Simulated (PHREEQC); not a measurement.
PHREEQC input (ion-association model, phreeqc.dat):

```
SOLUTION 1
  temp 68
  units mg/L
  pH 2.88
  pe 8.1
  Na 67.2
  K 0.251
  Ca 114
  Mg 9.01
  Cl 58.4
  S(6) 485 as SO4
  Sr 25.4
  Cu(2) 7.74
  B 2.3
  Ba 1.37
END
```

Output (species under 1e-12 mol/kgw left out):

```
Initial solution 1.

-----------------------------Solution composition------------------------------

	Elements           Molality       Moles

	B                 2.129e-04   2.129e-04
	Ba                9.983e-06   9.983e-06
	Ca                2.847e-03   2.847e-03
	Cl                1.649e-03   1.649e-03
	Cu(2)             1.219e-04   1.219e-04
	K                 6.424e-06   6.424e-06
	Mg                3.709e-04   3.709e-04
	Na                2.925e-03   2.925e-03
	S(6)              5.053e-03   5.053e-03
	Sr                2.901e-04   2.901e-04

----------------------------Description of solution----------------------------

                                       pH  =   2.880
                                       pe  =   8.100
    Specific Conductance (µS/cm,  68°C)  = 3146
                        Density (g/cm³)  =   0.97958
                               Volume (L)  =   1.02165
                        Activity of water  =   1.000
                 Ionic strength (mol/kgw)  =   1.558e-02
                       Mass of water (kg)  =   1.000e+00
                 Total alkalinity (eq/kg)  =  -2.329e-03
                       Temperature (°C)  =  68.00
                  Electrical balance (eq)  =   7.857e-04
 Percent error, 100*(Cat-|An|)/(Cat+|An|)  =   4.13
                               Iterations  =   4
                                  Total H  = 1.110154e+02
                                  Total O  = 5.552707e+01

----------------------------Distribution of species----------------------------

                                               Log       Log       Log    mole V
   Species          Molality    Activity  Molality  Activity     Gamma  cm³/mol

   H+              1.480e-03   1.318e-03    -2.830    -2.880    -0.050      0.00
   OH-             1.276e-10   1.110e-10    -9.894    -9.955    -0.060     -4.03
   H2O             5.551e+01   9.998e-01     1.744    -0.000     0.000     18.40
B             2.129e-04
   H3BO3           2.129e-04   2.137e-04    -3.672    -3.670     0.002     41.36
   H2BO3-          2.122e-10   1.852e-10    -9.673    -9.732    -0.059     (0)
Ba            9.983e-06
   Ba+2            6.378e-06   3.712e-06    -5.195    -5.430    -0.235    -11.08
   BaSO4           3.605e-06   3.618e-06    -5.443    -5.442     0.002     (0)
Ca            2.847e-03
   Ca+2            2.229e-03   1.323e-03    -2.652    -2.879    -0.227    -18.14
   CaSO4           6.041e-04   6.063e-04    -3.219    -3.217     0.002      8.50
   CaHSO4+         1.328e-05   1.159e-05    -4.877    -4.936    -0.059     (0)
Cl            1.649e-03
   Cl-             1.647e-03   1.435e-03    -2.783    -2.843    -0.060     17.96
   CuCl+           1.540e-06   1.343e-06    -5.812    -5.872    -0.059     -6.10
   CuCl2           1.548e-09   1.554e-09    -8.810    -8.809     0.002     61.84
Cu(2)         1.219e-04
   Cu+2            9.202e-05   5.524e-05    -4.036    -4.258    -0.222    -27.37
   CuSO4           2.833e-05   2.844e-05    -4.548    -4.546     0.002     16.40
   CuCl+           1.540e-06   1.343e-06    -5.812    -5.872    -0.059     -6.10
   CuCl2           1.548e-09   1.554e-09    -8.810    -8.809     0.002     61.84
   CuOH+           4.803e-10   4.190e-10    -9.318    -9.378    -0.059     (0)
   Cu2(OH)2+2      5.521e-12   3.205e-12   -11.258   -11.494    -0.236     (0)
K             6.424e-06
   K+              6.261e-06   5.450e-06    -5.203    -5.264    -0.060      9.93
   KSO4-           1.634e-07   1.435e-07    -6.787    -6.843    -0.057     34.27
Mg            3.709e-04
   Mg+2            2.160e-04   1.295e-04    -3.665    -3.888    -0.222    -23.14
   MgSO4           1.549e-04   1.554e-04    -3.810    -3.809     0.002      6.84
   MgOH+           1.203e-11   1.062e-11   -10.920   -10.974    -0.054     (0)
Na            2.925e-03
   Na+             2.890e-03   2.529e-03    -2.539    -2.597    -0.058      0.02
   NaSO4-          3.563e-05   3.128e-05    -4.448    -4.505    -0.057     11.48
S(6)          5.053e-03
   SO4-2           3.302e-03   1.945e-03    -2.481    -2.711    -0.230     16.25
   HSO4-           8.354e-04   7.292e-04    -3.078    -3.137    -0.059     41.52
   CaSO4           6.041e-04   6.063e-04    -3.219    -3.217     0.002      8.50
   MgSO4           1.549e-04   1.554e-04    -3.810    -3.809     0.002      6.84
   SrSO4           7.522e-05   7.549e-05    -4.124    -4.122     0.002     25.24
   NaSO4-          3.563e-05   3.128e-05    -4.448    -4.505    -0.057     11.48
   CuSO4           2.833e-05   2.844e-05    -4.548    -4.546     0.002     16.40
   CaHSO4+         1.328e-05   1.159e-05    -4.877    -4.936    -0.059     (0)
   BaSO4           3.605e-06   3.618e-06    -5.443    -5.442     0.002     (0)
   KSO4-           1.634e-07   1.435e-07    -6.787    -6.843    -0.057     34.27
Sr            2.901e-04
   Sr+2            2.149e-04   1.279e-04    -3.668    -3.893    -0.225    -18.44
   SrSO4           7.522e-05   7.549e-05    -4.124    -4.122     0.002     25.24

------------------------------Saturation indices-------------------------------

  Phase               SI** log IAP   log K(341 K,   1 atm)

  Barite            1.41     -8.14   -9.55  BaSO4
  Celestite         0.31     -6.60   -6.92  SrSO4
  Gypsum           -0.90     -5.59   -4.69  CaSO4:2H2O
  H2(g)           -22.14    -25.27   -3.14  H2
  H2O(g)           -0.55     -0.00    0.55  H2O
  Halite           -7.04     -5.44    1.60  NaCl
  O2(g)           -26.62    -29.71   -3.08  O2
  Sylvite          -9.19     -8.11    1.09  KCl

**For a gas, SI = log10(fugacity). Fugacity = pressure * phi / 1 atm.
  For ideal gases, phi = 1.
```

No solid was allowed to form. Examples of supersaturated solids here: Barite, Celestite. Others may be too. Complexes and solids missing from the database can't appear. At this temperature some constants are extrapolated from 25 °C, and those without enthalpy data are left unchanged. Rows of some solids may be left out of the saturation table. Solids whose constants lack an enthalpy keep their 25 °C log K in the table.
